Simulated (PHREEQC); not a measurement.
Make-up at 20 °C: 0.00058 mol LiF, 0.00014 mol CdSO4 and 0.00252 mol NiSO4 per kg of water. Closed to the air; pH follows from the charge balance.

Computed with PHREEQC (ion-association model, wateq4f.dat).

Give the saturation index SI = log(IAP/K) of Morenosite (NiSO4:7H2O), Cd(OH)2 (Cd(OH)2), before anything precipitates. Which could form?

Morenosite -3.28; Cd(OH)2 -4.72. All of them are undersaturated. (pH 6.54.)
